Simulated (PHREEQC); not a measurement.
H2SO4 is added in steps, without added water, to 1 kg of water holding 0.2 mol/kgw NaOH, 0.0044 mol/kgw Na2SiO3 and 0.053 mol/kgw (CH3)4NCl, at 20 °C. Oxygen alone is held at its pressure in air (log pO2 = -0.68). No CO2 enters from the air. Nothing may precipitate in this run.

Base run: PHREEQC, ion-association model, phreeqc.dat. Each further column changes one thing. The table gives SO4-2 (mol/kgw).

| H2SO4 added (mol) | base | (CH3)4NCl from 0.053 to 0.0477 mol/kgw | Na2SiO3 from 0.0044 to 0.00396 mol/kgw | Na2SiO3 replaced by NaBF4 at the same molality | solids may form |
|---|---|---|---|---|---|
| 0 | 0 | 0 | 0 | 0 | 0 |
| 0.006875 | 0.00542 | 0.00541 | 0.00542 | 0.00544 | 0.00542 |
| 0.01375 | 0.0109 | 0.0108 | 0.0109 | 0.0109 | 0.0109 |
| 0.0275 | 0.0218 | 0.0218 | 0.0218 | 0.0219 | 0.0218 |
| 0.03438 | 0.0273 | 0.0273 | 0.0274 | 0.0274 | 0.0273 |
| 0.04125 | 0.0329 | 0.0328 | 0.0329 | 0.0330 | 0.0329 |
| 0.04813 | 0.0384 | 0.0384 | 0.0385 | 0.0386 | 0.0384 |
| 0.06187 | 0.0496 | 0.0496 | 0.0497 | 0.0498 | 0.0496 |
| 0.06875 | 0.0552 | 0.0552 | 0.0553 | 0.0554 | 0.0552 |
| 0.07562 | 0.0609 | 0.0608 | 0.0609 | 0.0611 | 0.0609 |
| 0.0825 | 0.0665 | 0.0665 | 0.0666 | 0.0668 | 0.0665 |
| 0.09625 | 0.0779 | 0.0778 | 0.0780 | 0.0780 | 0.0779 |
| 0.1031 | 0.0836 | 0.0835 | 0.0837 | 0.0801 | 0.0836 |
| 0.11 | 0.0833 | 0.0832 | 0.0829 | 0.0791 | 0.0833 |

In at least one series the solution becomes supersaturated in solids that the run did not let form, among them SiO2(a). (CH3)4N+ isn't in the database: it is added as a free cation with an ion size of 4 Å. Real BF4- forms and hydrolyses slowly; the run takes it at equilibrium. Solids allowed in the column 'solids may form': SiO2(a), Halite.
